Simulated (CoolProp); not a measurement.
The fluid at 364.77 K and 4.22 MPa is throttled through a valve to 0.966 MPa with no heat exchange. The same conditions are run with several fluids, on thermodynamics alone (safety and materials aside).

Model: reference Helmholtz-energy equation of state of each fluid (acetone: Lemmon 2006; R227EA: Lemmon 2016; o-xylene: Zhou 2012; R114: Platzer 1990; propylene glycol: Eisenbach 2021), in CoolProp. The equations of Platzer and Polt are older, rougher fits.

```tsv
fluid	temperature change (K)	final phase	final density (kg/m³)
acetone	+0.7	liquid	705
R227EA	-39.6	two-phase, vapour fraction 0.550	137
o-xylene	+1.2	liquid	818
R114	-9.9	two-phase, vapour fraction 0.104	458
propylene glycol	+0.8	liquid	980
```
